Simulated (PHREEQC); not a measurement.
Solution A (0.42 mmol/kgw Na2HAsO4 and 0.87 mmol/kgw NaHCO3) is mixed with solution B (0.011 mol/kgw CuSO4 and 0.0011 mol/kgw H3BO3) at 25 °C; shares are by mass of water, 1 kg in all. O2 is buffered at 0.21 atm. CO2 from the air is kept out. The run lets Cu(OH)2, Malachite, Brochantite, Antlerite, Cu3(AsO4)2:6w, Mirabilite, Chalcanthite, Nahcolite, Natron precipitate or redissolve, and no other solid.

Equilibrium calculation in PHREEQC: ion-association model, wateq4f.dat.

```tsv
share of solution B	pH	Cu3(AsO4)2:6w (mol)	Antlerite (mol)	Brochantite (mol)	Malachite (mol)	Cu in solution (mol/kgw)
0	8.53	0	0	0	0	0
0.1	5.48	0.000161	0	3.77e-5	4.61e-5	…
0.2	…	0.000141	0	6.99e-5	0	…
0.3	4.90	0.000117	0.000102	0	0	0.00264
0.4	4.78	9.24e-5	9.84e-5	0	0	0.00383
0.5	4.69	6.84e-5	9.33e-5	0	0	0.00502
0.6	4.63	4.47e-5	8.75e-5	0	0	…
0.7	4.58	2.13e-5	8.12e-5	0	0	0.00739
0.8	4.53	0	7.27e-5	0	0	0.00858
0.9	4.49	0	4.29e-5	0	0	0.00977
1	4.46	0	1.29e-5	0	0	0.0110
```

Fill in the missing entries.


- 0.1, Cu in solution (mol/kgw): 0.000373
- 0.2, pH: 5.07
- 0.2, Cu in solution (mol/kgw): 0.00150
- 0.6, Cu in solution (mol/kgw): 0.00620

The database has no arsenate complexes of Cu.
